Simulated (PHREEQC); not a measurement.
Part of a PHREEQC output (ion-association model, wateq4f.dat) (species under 1e-09 mol/kgw left out):

```
Initial solution 1.

-----------------------------Solution composition------------------------------

	Elements           Molality       Moles

	F                 1.600e-04   1.600e-04
	Na                8.900e-02   8.900e-02
	Ni                3.700e-04   3.700e-04
	P                 8.900e-02   8.900e-02
	S(6)              3.700e-04   3.700e-04

----------------------------Description of solution----------------------------

                                       pH  =   4.398      Charge balance
                                       pe  =   4.000
                        Activity of water  =   0.997
                 Ionic strength (mol/kgw)  =   9.066e-02
                       Mass of water (kg)  =   1.000e+00
                 Total alkalinity (eq/kg)  =  -1.600e-04
                       Temperature (°C)  =  25.00
                  Electrical balance (eq)  =  -6.719e-16
 Percent error, 100*(Cat-|An|)/(Cat+|An|)  =  -0.00
                               Iterations  =  10
                                  Total H  = 1.111906e+02
                                  Total O  = 5.586370e+01

----------------------------Distribution of species----------------------------

                                               Log       Log       Log    mole V
   Species          Molality    Activity  Molality  Activity     Gamma  cm³/mol

   H+              4.818e-05   3.996e-05    -4.317    -4.398    -0.081      0.00
   H2O             5.551e+01   9.970e-01     1.744    -0.001     0.000     18.07
F             1.600e-04
   F-              1.484e-04   1.141e-04    -3.829    -3.943    -0.114     (0)
   HF              6.696e-06   6.838e-06    -5.174    -5.165     0.009     (0)
   NaF             4.508e-06   4.603e-06    -5.346    -5.337     0.009     (0)
   NiF+            4.062e-07   3.196e-07    -6.391    -6.495    -0.104     (0)
   HF2-            3.893e-09   2.994e-09    -8.410    -8.524    -0.114     (0)
Na            8.900e-02
   Na+             8.892e-02   7.011e-02    -1.051    -1.154    -0.103     (0)
   NaSO4-          5.329e-05   4.232e-05    -4.273    -4.373    -0.100     (0)
   NaHPO4-         1.876e-05   1.489e-05    -4.727    -4.827    -0.100     (0)
   NaF             4.508e-06   4.603e-06    -5.346    -5.337     0.009     (0)
Ni            3.700e-04
   Ni+2            3.664e-04   1.404e-04    -3.436    -3.853    -0.417     (0)
   NiSO4           3.228e-06   3.296e-06    -5.491    -5.482     0.009     (0)
   NiF+            4.062e-07   3.196e-07    -6.391    -6.495    -0.104     (0)
P             8.900e-02
   H2PO4-          8.830e-02   7.012e-02    -1.054    -1.154    -0.100     (0)
   H3PO4           4.040e-04   4.125e-04    -3.394    -3.385     0.009     (0)
   HPO4-2          2.807e-04   1.090e-04    -3.552    -3.963    -0.411     (0)
   NaHPO4-         1.876e-05   1.489e-05    -4.727    -4.827    -0.100     (0)
S(6)          3.700e-04
   SO4-2           3.129e-04   1.204e-04    -3.505    -3.919    -0.415     (0)
   NaSO4-          5.329e-05   4.232e-05    -4.273    -4.373    -0.100     (0)
   NiSO4           3.228e-06   3.296e-06    -5.491    -5.482     0.009     (0)
   HSO4-           5.976e-07   4.679e-07    -6.224    -6.330    -0.106     (0)

------------------------------Saturation indices-------------------------------

  Phase               SI** log IAP   log K(298 K,   1 atm)

  Bunsenite        -7.51      4.94   12.45  NiO
  H2(g)           -16.80    -19.95   -3.15  H2
  H2O(g)           -1.51     -0.00    1.51  H2O
  Mirabilite       -5.13     -6.24   -1.11  Na2SO4:10H2O
  Morenosite       -5.42     -7.78   -2.36  NiSO4:7H2O
  Ni(OH)2          -5.86      4.94   10.80  Ni(OH)2
  Ni3(PO4)2        -4.08    -35.38  -31.30  Ni3(PO4)2
  Ni4(OH)6SO4     -24.95      7.05   32.00  Ni4(OH)6SO4
  O2(g)           -49.60    -52.49   -2.89  O2
  Retgersite       -5.74     -7.78   -2.04  NiSO4:6H2O
  Thenardite       -6.05     -6.23   -0.18  Na2SO4

**For a gas, SI = log10(fugacity). Fugacity = pressure * phi / 1 atm.
  For ideal gases, phi = 1.
```

What share of the F does its main species hold, and what mean charge does dissolved F carry?

F- holds 93 % of the F; over all its species the charge per F is -0.92.

Precipitation was switched off in this run. H3PO4, which wateq4f.dat lacks, is added to it with the constant of phreeqc.dat. The database has no phosphate complexes of Ni. Rows of some solids may be left out of the saturation table. The pe isn't typed and stays at its default of 4, so the indices of metals, sulfur and redox gases mean little.
